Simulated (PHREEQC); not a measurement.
Part of a PHREEQC output (Pitzer model, pitzer.dat) (species under 1e-09 mol/kgw left out):

```
Initial solution 1.

-----------------------------Solution composition------------------------------

	Elements           Molality       Moles

	C(4)              1.805e-02   1.805e-02  Equilibrium with CO2(g)
	Na                6.000e-02   6.000e-02
	S(6)              3.000e-02   3.000e-02

----------------------------Description of solution----------------------------

                                       pH  =   4.289      Charge balance
                                       pe  =   4.000
    Specific Conductance (µS/cm,  54°C)  = 10175
                        Density (g/cm³)  =   0.99003
                               Volume (L)  =   1.01518
                        Activity of water  =   0.998
                 Ionic strength (mol/kgw)  =   8.992e-02
                       Mass of water (kg)  =   1.000e+00
                 Total alkalinity (eq/kg)  =   7.565e-17
                       Total CO2 (mol/kg)  =   1.805e-02
                       Temperature (°C)  =  54.00
                  Electrical balance (eq)  =  -1.516e-13
 Percent error, 100*(Cat-|An|)/(Cat+|An|)  =  -0.00
                               Iterations  =  16
                         Gamma iterations  =   3
                      Osmotic coefficient  =   0.87318
                         Density of water  =   0.98617
                                  Total H  = 1.110129e+02
                                  Total O  = 5.566254e+01

----------------------------Distribution of species----------------------------

                                                    MacInnes  MacInnes
                                MacInnes       Log       Log       Log    mole V
   Species          Molality    Activity  Molality  Activity     Gamma  cm³/mol

   H+              7.173e-05   5.145e-05    -4.144    -4.289    -0.144      0.00
   OH-             1.754e-09   1.342e-09    -8.756    -8.872    -0.116     -3.41
   H2O             5.551e+01   9.983e-01     1.744    -0.001     0.000     18.27
C(4)          1.805e-02
   CO2             1.782e-02   1.806e-02    -1.749    -1.743     0.006     35.87
   HCO3-           2.253e-04   1.858e-04    -3.647    -3.731    -0.084     26.26
Na            6.000e-02
   Na+             6.000e-02   4.508e-02    -1.222    -1.346    -0.124     -0.08
S(6)          3.000e-02
   SO4-2           2.985e-02   1.036e-02    -1.525    -1.985    -0.459     17.05
   HSO4-           1.536e-04   1.180e-04    -3.814    -3.928    -0.114     41.64

------------------------------Saturation indices-------------------------------

  Phase               SI** log IAP   log K(327 K,   1 atm)

  Burkeite        -20.89    -21.66   -0.77  Na6CO3(SO4)2
  CO2(g)           -0.00     -1.74   -1.74  CO2	 Pressure   1.0 atm, phi 0.996
  H2O(g)           -0.83     -0.00    0.83  H2O
  Mirabilite       -4.42     -4.68   -0.26  Na2SO4:10H2O
  Nahcolite        -4.51    -15.25  -10.74  NaHCO3
  Natron          -11.49    -12.31   -0.82  Na2CO3:10H2O
  Thenardite       -4.23     -4.68   -0.44  Na2SO4
  Trona           -16.17    -27.55  -11.38  Na3H(CO3)2:2H2O

**For a gas, SI = log10(fugacity). Fugacity = pressure * phi / 1 atm.
  For ideal gases, phi = 1.
```

### Question
What share of the C does its main species hold, and what mean charge does dissolved C carry?

### Answer
CO2 holds 99 % of the C; over all its species the charge per C is -0.01.

This is a speciation only: nothing precipitates in the calculation. Away from 25 °C the constants follow the database's enthalpies or fits; those with neither stay at their 25 °C values. Rows of some solids may be left out of the saturation table. The pe isn't typed and stays at its default of 4, so the indices of metals, sulfur and redox gases mean little. Solids whose constants lack an enthalpy keep their 25 °C log K in the table.
